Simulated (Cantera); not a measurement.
What does this Cantera script print?

```python
import numpy as np
import cantera as ct

gas = ct.Solution("gri30.yaml")
gas.TPX = 648, 810000, {'C2H4': 1, 'O2': 3.61, 'N2': 13.6}
flame = ct.FreeFlame(gas, width=0.0092)
flame.set_refine_criteria(ratio=3, slope=0.08, curve=0.16)
flame.transport_model = "mixture-averaged"
flame.solve(loglevel=0, auto=True)
z, T = flame.grid, flame.T
thick = (T[-1] - T[0]) / np.gradient(T, z).max()
show = ['C2H4', 'O2', 'CH2CO', 'HCN', 'CH4', 'CH2O']
print(f"laminar burning velocity  {flame.velocity[0] * 100:.3f} cm/s")
print(f"burnt temperature         {T[-1]:.1f} K")
print(f"thermal thickness         {thick * 1e3:.4f} mm")
print(f"grid points               {len(z)}")
z0 = z[flame.heat_release_rate.argmax()]
print(f"{'z/mm':>9s}{'T/K':>9s}{'u/(m/s)':>9s}" + "".join(f"{s:>11s}" for s in show))
rows = []
for k in (-3, -2, -1.5, -1, -0.5, -0.25, 0, 0.25, 0.5, 1, 2, 4, 8):
    zz = z0 + k * thick
    rows.append([k * thick, np.interp(zz, z, T), np.interp(zz, z, flame.velocity),
                 *(np.interp(zz, z, flame.X[gas.species_index(s)]) for s in show)])
    print(f"{rows[-1][0] * 1e3:9.3f}{rows[-1][1]:9.1f}{rows[-1][2]:9.3f}" + "".join(f"{x:11.3e}" for x in rows[-1][3:]))
```

Output:

```
laminar burning velocity  161.060 cm/s
burnt temperature         2462.2 K
thermal thickness         0.0402 mm
grid points               154
     z/mm      T/K  u/(m/s)       C2H4         O2      CH2CO        HCN        CH4       CH2O
   -0.121    648.2    1.611  5.490e-02  1.982e-01  3.345e-08  1.370e-11  2.563e-07  2.256e-07
   -0.080    649.4    1.616  5.484e-02  1.979e-01  4.558e-07  1.580e-10  2.183e-06  2.576e-06
   -0.060    652.4    1.624  5.475e-02  1.976e-01  1.901e-06  5.918e-10  6.788e-06  9.500e-06
   -0.040    673.0    1.680  5.421e-02  1.956e-01  1.890e-05  4.655e-09  3.637e-05  7.058e-05
   -0.020    889.5    2.243  4.666e-02  1.765e-01  5.062e-04  8.033e-08  3.296e-04  9.250e-04
   -0.010   1263.8    3.227  2.922e-02  1.422e-01  2.218e-03  2.996e-07  8.276e-04  1.735e-03
    0.000   1681.9    4.347  8.278e-03  1.003e-01  3.011e-03  8.323e-07  8.446e-04  8.678e-04
    0.010   1921.7    4.981  7.622e-04  7.287e-02  1.015e-03  1.241e-06  2.454e-04  1.859e-04
    0.020   2027.0    5.233  2.806e-05  5.996e-02  1.430e-04  7.563e-07  2.885e-05  2.122e-05
    0.040   2142.8    5.482  2.561e-08  4.979e-02  1.566e-06  1.107e-07  1.984e-07  1.582e-07
    0.080   2267.0    5.746  5.145e-13  4.287e-02  8.527e-10  3.154e-09  4.974e-11  3.459e-10
    0.161   2368.7    5.963  1.024e-19  3.852e-02  1.025e-14  4.402e-11  1.080e-14  1.028e-10
    0.322   2431.2    6.093  1.518e-23  3.590e-02  1.264e-16  1.649e-11  6.596e-16  4.108e-11
```

Cantera simulation using GRI-Mech 3.0 (53 species, 325 reactions); the numbers are that mechanism's predictions, not measurements. GRI-Mech 3.0 was tuned for natural gas; its chemistry of ethylene as a main component is partial and can be far from experiment. Burning velocities carry a grid error of a few per cent, more on coarse grids.
